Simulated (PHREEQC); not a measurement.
0.058 g of hydrous ferric oxide (600 m²/g; 0.2 weak and 0.005 strong sites per Fe, Dzombak-Morel constants, diffuse double layer) in 1 kg of water with 0.1 mol/kgw of an inert sodium salt and 1.7e-06 mol/kgw ZnSO4, 3.7e-07 mol/kgw CdCl2 and 1.2e-06 mol/kgw NiCl2, at 25 °C; the pH is set by adding NaOH or the inert anion's acid. Oxygen is held at 0.21 atm. The system is closed to CO2. No solid was allowed to form.

Base run: PHREEQC, ion-association model, wateq4f.dat. Each further column changes one thing. The table gives S sorbed (%).

```csv
pH,base,no electrostatic term (-no_edl),background salt from 0.1 to 0.01 mol/kgw,oxide from 0.058 to 0.29 g/kgw,0.00063 mol/kgw MgCl2 added
3,94.2,0.0,99.9,98.9,93.8
3.38,94.0,0.0,99.9,98.8,93.6
4.12,91.3,0.0,99.8,98.3,90.9
4.5,87.2,0.0,99.5,97.3,86.6
5.25,64.2,0.0,96.0,90.5,63.3
5.62,43.4,0.0,88.2,79.9,42.5
6.38,8.9,0.0,35.8,32.6,8.6
6.75,3.0,0.0,12.5,13.0,3.0
7.5,0.2,0.0,0.7,1.1,0.3
7.88,0.1,0.0,0.1,0.3,0.1
8.62,0.0,0.0,0.0,0.0,0.0
9,0.0,0.0,0.0,0.0,0.0
```

The oxide is taken as insoluble; below pH 4 it would dissolve.
